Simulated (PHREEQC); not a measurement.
2.3 g of hydrous ferric oxide (600 m²/g; 0.2 weak and 0.005 strong sites per Fe, Dzombak-Morel constants, diffuse double layer) in 1 kg of water with 0.01 mol/kgw of an inert sodium salt and 7.1e-05 mol/kgw NaAsO2 and 2.6e-05 mol/kgw NaH2PO4, at 25 °C; the pH is set by adding NaOH or the inert anion's acid. No oxygen is let in. No CO2 enters from the air. Nothing may precipitate in this run.

The series has 17 steps of pH, from 3 to 11.

Equilibrium calculation in PHREEQC: ion-association model, wateq4f.dat.

Q: Near which pH is half of the P sorbed, and on which side is more sorbed?

A: Near pH 9.7, with more sorbed at lower pH.

H3PO4, which wateq4f.dat lacks, is added to it with the constant of phreeqc.dat. The oxide is taken as insoluble; below pH 4 it would dissolve.
